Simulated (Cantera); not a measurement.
A counterflow diffusion flame at 2250 Torr, nozzles 20 mm apart: fuel side 35.7 % C₂H₄, 64.3 % N₂ at 350 K, oxidiser side 22.0 % O₂, 78.0 % N₂ at 675 K, fuel mass flux 1.6 times the oxidiser's; mixture-averaged transport, no radiation.

Computed with Cantera and GRI-Mech 3.0 (53 species, 325 reactions). GRI-Mech 3.0 was tuned for natural gas; its chemistry of ethylene as a main component is partial and can be far from experiment. GRI-Mech 3.0 has no aromatics or soot, which form on the fuel side of real flames. The maximum strain rate includes the flame's own expansion and is several times the mean.

x: mole fraction; the columns are a selection and need not sum to one.

| oxidiser flux (kg/m²/s) | max strain (1/s) | mean strain (1/s) | T max (K) | peak x OH | peak x H | peak x NO | peak x CO | peak x C₂H₂ |
|---|---|---|---|---|---|---|---|---|
| 0.75 | ___ | 45.0 | 2295 | 0.00655 | 0.00232 | 0.000527 | 0.0756 | 0.0528 |
| 0.93 | ___ | 55.9 | 2282 | 0.00666 | 0.00243 | 0.000509 | 0.0748 | 0.0524 |
| 1.2 | ___ | 72.1 | 2267 | 0.00677 | 0.00257 | 0.000489 | 0.0740 | 0.0518 |
| 1.4 | ___ | 84.1 | 2259 | 0.00684 | 0.00266 | 0.000477 | 0.0736 | 0.0515 |
| 1.8 | ___ | 108 | 2245 | 0.00695 | 0.00281 | 0.000460 | 0.0731 | 0.0509 |
| 2.2 | ___ | 132 | 2235 | 0.00702 | 0.00294 | 0.000446 | 0.0727 | 0.0505 |
| 2.7 | ___ | 162 | 2224 | 0.00710 | 0.00307 | 0.000431 | 0.0724 | 0.0501 |
| 3.4 | ___ | 204 | 2211 | 0.00716 | 0.00323 | 0.000414 | 0.0721 | 0.0495 |
| 4.2 | ___ | 252 | 2200 | 0.00721 | 0.00338 | 0.000397 | 0.0719 | 0.0490 |
| 5.2 | ___ | 312 | 2188 | 0.00725 | 0.00353 | 0.000379 | 0.0717 | 0.0484 |

Problem. Fill in the missing entries.

Solution. 
- 0.75, max strain (1/s): 216
- 0.93, max strain (1/s): 265
- 1.2, max strain (1/s): 338
- 1.4, max strain (1/s): 392
- 1.8, max strain (1/s): 498
- 2.2, max strain (1/s): 604
- 2.7, max strain (1/s): 735
- 3.4, max strain (1/s): 917
- 4.2, max strain (1/s): 1120
- 5.2, max strain (1/s): 1380
